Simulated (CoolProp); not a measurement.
A single-stage vapour-compression cycle with the fluid: evaporating at 258.15 K (dew point), condensing at 279.15 K (bubble point), superheat 8 K, subcooling 8 K, compressor efficiency 0.7, no pressure losses. The same conditions are run with several fluids, on thermodynamics alone (safety and materials aside).

Computed with CoolProp (reference Helmholtz-energy equation of state of each fluid (R236EA: Rui 2013; propylene: Lemmon 2013; isopentane: Lemmon 2006; R142b: Lemmon 2006; R245ca: Zhou 2016; CH3F (R41): Lemmon 2006)).

```json
[
 {"fluid": "R236EA", "cooling COP": "8.44", "pressure ratio": "2.57", "discharge temperature (K)": "[?]", "refrigerating effect (kJ/kg)": "166", "volumetric capacity (kJ/m³)": "457"},
 {"fluid": "propylene", "cooling COP": "8.18", "pressure ratio": "1.92", "discharge temperature (K)": "301.8", "refrigerating effect (kJ/kg)": "380", "volumetric capacity (kJ/m³)": "2850"},
 {"fluid": "isopentane", "cooling COP": "8.47", "pressure ratio": "2.58", "discharge temperature (K)": "[?]", "refrigerating effect (kJ/kg)": "358", "volumetric capacity (kJ/m³)": "204"},
 {"fluid": "R142b", "cooling COP": "8.37", "pressure ratio": "[?]", "discharge temperature (K)": "300.3", "refrigerating effect (kJ/kg)": "217", "volumetric capacity (kJ/m³)": "806"},
 {"fluid": "R245ca", "cooling COP": "8.44", "pressure ratio": "2.87", "discharge temperature (K)": "296.8", "refrigerating effect (kJ/kg)": "216", "volumetric capacity (kJ/m³)": "[?]"},
 {"fluid": "CH3F (R41)", "cooling COP": "7.53", "pressure ratio": "1.80", "discharge temperature (K)": "[?]", "refrigerating effect (kJ/kg)": "[?]", "volumetric capacity (kJ/m³)": "8920"}
]
```

### Question
What belongs in the gaps?

### Answer

- R236EA, discharge temperature (K): 291.6
- isopentane, discharge temperature (K): 294.0
- R142b, pressure ratio: 2.27
- R245ca, volumetric capacity (kJ/m³): 207
- CH3F (R41), discharge temperature (K): 314.3
- CH3F (R41), refrigerating effect (kJ/kg): 356
